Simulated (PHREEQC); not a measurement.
Predominance of Ag at 25 °C: total Ag 1e-07 mol/kgw, S(6) 0.001, in an inert sodium salt; pH is set by adding NaOH or an inert acid, and the ionic strength runs from 0.10 to 0.25 mol/kgw over the map. No CO2 enters from the air. The second axis is pe, inside the stability field of water, with full redox equilibrium. Solids allowed: Ag2O, Ag2SO4, Acanthite, AgMetal. Others were left out.  Each point names the form that holds most of the Ag.

Equilibrium calculation in PHREEQC: ion-association model, wateq4f.dat.

Q: Which form predominates at each of these points? (1) pH 6, pe 12 (Eh 0.71 V); (2) pH 3, pe 1 (Eh 0.06 V); (3) pH 9, pe 1 (Eh 0.06 V); (4) pH 6, pe -4 (Eh -0.24 V); (5) pH 10, pe 9 (Eh 0.53 V).

A: (1) Ag+; (2) Acanthite (solid); (3) AgMetal (solid); (4) Acanthite (solid); (5) Ag+.

Phases and species missing from the database can't appear, and slow reactions may keep a real system off this map.
